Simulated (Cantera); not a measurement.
## Ignition delay

Mixture: C2H4 : O2 : N2 = 1 : 2.5 : 9 (molar parts), at 1000000 Pa, adiabatic and at constant pressure. Ignition delay is the time to a rise of 400 K.

Computed with Cantera and GRI-Mech 3.0 (53 species, 325 reactions). GRI-Mech 3.0 was tuned for natural gas; its chemistry of ethylene as a main component is partial and can be far from experiment.

```csv
T0 (K),delay (ms)
1198,0.975
1273,0.167
1348,0.0365
1423,0.0112
1498,0.00536
```

```
Quantity                                                 Value
--------------------------------------------------  ----------
apparent activation energy between 1348 and 1498 K  210 kJ/mol
```
